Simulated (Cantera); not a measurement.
# Adiabatic ignition

An adiabatic, constant-pressure homogeneous reactor starts with 5.17 % C3H8, 19.9 % O2, 74.9 % N2, equivalence ratio 1.3, at 1650 K and 140000 Pa.

Detailed kinetics in Cantera: GRI-Mech 3.0 (53 species, 325 reactions). GRI-Mech 3.0 was tuned for natural gas; its chemistry of propane as a main component is partial and can be far from experiment.

```tsv
t (s)	T (K)	x C3H8	x O2	x CH2CO	x H2O2	x C2H4	x C2H6	x CH2
1.00e-6	1641	0.0503	0.198	2.16e-7	1.73e-6	0.000775	6.56e-6	2.15e-7
5.01e-6	1622	0.0416	0.194	8.12e-5	1.56e-5	0.00875	0.000805	3.99e-6
2.51e-5	2597	<1e-12	0.0169	9.65e-8	1.48e-7	1.43e-12	<1e-12	1.90e-8
0.000126	2811	<1e-12	0.00913	<1e-12	1.60e-7	<1e-12	<1e-12	<1e-12
0.000632	2870	<1e-12	0.00702	<1e-12	1.77e-7	<1e-12	<1e-12	<1e-12
0.00317	2865	<1e-12	0.00657	<1e-12	1.70e-7	<1e-12	<1e-12	<1e-12
0.0159	2865	<1e-12	0.00657	<1e-12	1.70e-7	<1e-12	<1e-12	<1e-12
0.0796	2865	<1e-12	0.00657	<1e-12	1.70e-7	<1e-12	<1e-12	<1e-12
0.399	2865	<1e-12	0.00657	<1e-12	1.70e-7	<1e-12	<1e-12	<1e-12
2.00	2865	<1e-12	0.00657	<1e-12	1.70e-7	<1e-12	<1e-12	<1e-12
```
x: mole fraction; the columns are a selection and need not sum to one.

```yaml
time_of_steepest_temperature_rise: 22.1 µs
temperature at 2.00 s: 2865 K
equilibrium_temperature: 2865 K
x(C3H8) at 2.00 s: <1e-12 (gas-phase equilibrium <1e-12)
x(O2) at 2.00 s: 0.00657 (gas-phase equilibrium 0.00657)
x(CH2CO) at 2.00 s: <1e-12 (gas-phase equilibrium <1e-12)
```
